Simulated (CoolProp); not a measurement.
The fluid at 394.7 K and 2.21 MPa is throttled through a valve to 0.279 MPa with no heat exchange. The same conditions are run with several fluids, on thermodynamics alone (safety and materials aside).

Values from CoolProp's reference Helmholtz-energy equation of state of each fluid (dry air: Lemmon 2000; oxygen: Schmidt 1985; hydrogen chloride: Thol 2018; R1234ze(E): Thol 2016; R1234yf: Lemmon 2022). Blends and air are pseudo-pure fits.

| fluid | temperature change (K) | final density (kg/m³) |
|---|---|---|
| dry air | -2.2 | 2.47 |
| oxygen | -2.8 | 2.74 |
| hydrogen chloride | -17.0 | 3.27 |
| R1234ze(E) | -20.5 | 10.5 |
| R1234yf | -18.2 | 10.4 |

Above 300 K oxygen's equation is extrapolated.
